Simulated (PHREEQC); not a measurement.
# Acid rinse or clean

Consider water at 25 °C with 0.0025 mol HCl, 0.016 mol FeCl3 and 3.4e-05 mol KCl per kg of water. Closed to the air; pH follows from the charge balance.

Equilibrium calculation in PHREEQC: ion-association model, phreeqc.dat.

Q: Give the saturation index SI = log(IAP/K) of Fe(OH)3(a) (Fe(OH)3), Goethite (FeOOH), Hematite (Fe2O3), before anything precipitates. Which could form?

A: Fe(OH)3(a) -1.37; Goethite +4.52; Hematite +11.06. Supersaturated: Goethite, Hematite. (pH 2.14.)
